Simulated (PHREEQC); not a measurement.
Model water analysis in mg/L, 25 °C, pH 6.89, pe 9.6:

| constituent | mg/L |
|---|---|
| Na | 0.0796 |
| K | 2.18 |
| Ca | 0.385 |
| Mg | 0.317 |
| Cl | 1.75 |
| S(6) as SO4 | 1.75 |
| Alkalinity as HCO3 | 2.4 |
| Ba | 0.00186 |
| Pb | 0.03 |

Valence states are taken as typed.

All values are PHREEQC results (ion-association model, phreeqc.dat), not measurements.

Task: Give the saturation index SI = log(IAP/K) of Barite (BaSO4), Anglesite (PbSO4), before anything precipitates. Which could form?

Result: Barite -2.82; Anglesite -3.99. All of them are undersaturated. (pH 6.89.)
